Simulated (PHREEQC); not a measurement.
PHREEQC input (ion-association model, phreeqc.dat):

```
SOLUTION 1
  temp 87
  units mol/kgw
  pH 7 charge
  S(6) 0.06634
  Cu(2) 0.066
END
```

Output (species under 1e-12 mol/kgw left out):

```
Initial solution 1.

-----------------------------Solution composition------------------------------

	Elements           Molality       Moles

	Cu(2)             6.600e-02   6.600e-02
	S(6)              6.634e-02   6.634e-02

----------------------------Description of solution----------------------------

                                       pH  =   3.883      Charge balance
                                       pe  =   4.000
    Specific Conductance (µS/cm,  87°C)  = 16192
                        Density (g/cm³)  =   0.97734
                               Volume (L)  =   1.03401
                        Activity of water  =   0.998
                 Ionic strength (mol/kgw)  =   1.381e-01
                       Mass of water (kg)  =   1.000e+00
                 Total alkalinity (eq/kg)  =  -6.800e-04
                       Temperature (°C)  =  87.00
                  Electrical balance (eq)  =  -2.385e-11
 Percent error, 100*(Cat-|An|)/(Cat+|An|)  =  -0.00
                               Iterations  =   8
                                  Total H  = 1.110138e+02
                                  Total O  = 5.577193e+01

----------------------------Distribution of species----------------------------

                                               Log       Log       Log    mole V
   Species          Molality    Activity  Molality  Activity     Gamma  cm³/mol

   H+              1.651e-04   1.308e-04    -3.782    -3.883    -0.101      0.00
   OH-             3.752e-09   2.657e-09    -8.426    -8.576    -0.150     -4.29
   H2O             5.551e+01   9.983e-01     1.744    -0.001     0.000     18.63
Cu(2)         6.600e-02
   Cu+2            3.440e-02   1.110e-02    -1.463    -1.955    -0.491    -27.41
   CuSO4           3.124e-02   3.225e-02    -1.505    -1.491     0.014     17.18
   Cu2(OH)2+2      1.750e-04   5.126e-05    -3.757    -4.290    -0.533     (0)
   CuOH+           1.178e-06   8.468e-07    -5.929    -6.072    -0.143     (0)
   Cu(OH)2         1.308e-08   1.350e-08    -7.883    -7.870     0.014     (0)
S(6)          6.634e-02
   SO4-2           3.423e-02   9.987e-03    -1.466    -2.001    -0.535     16.68
   CuSO4           3.124e-02   3.225e-02    -1.505    -1.491     0.014     17.18
   HSO4-           8.661e-04   6.372e-04    -3.062    -3.196    -0.133     41.69

------------------------------Saturation indices-------------------------------

  Phase               SI** log IAP   log K(360 K,   1 atm)

  H2(g)           -16.02    -19.14   -3.12  H2
  H2O(g)           -0.21     -0.00    0.21  H2O
  O2(g)           -34.43    -37.54   -3.11  O2

**For a gas, SI = log10(fugacity). Fugacity = pressure * phi / 1 atm.
  For ideal gases, phi = 1.
```

This is a speciation only: nothing precipitates in the calculation. At this temperature some constants are extrapolated from 25 °C, and those without enthalpy data are left unchanged. Rows of some solids may be left out of the saturation table. The pe isn't typed and stays at its default of 4, so the indices of metals, sulfur and redox gases mean little. Solids whose constants lack an enthalpy keep their 25 °C log K in the table.
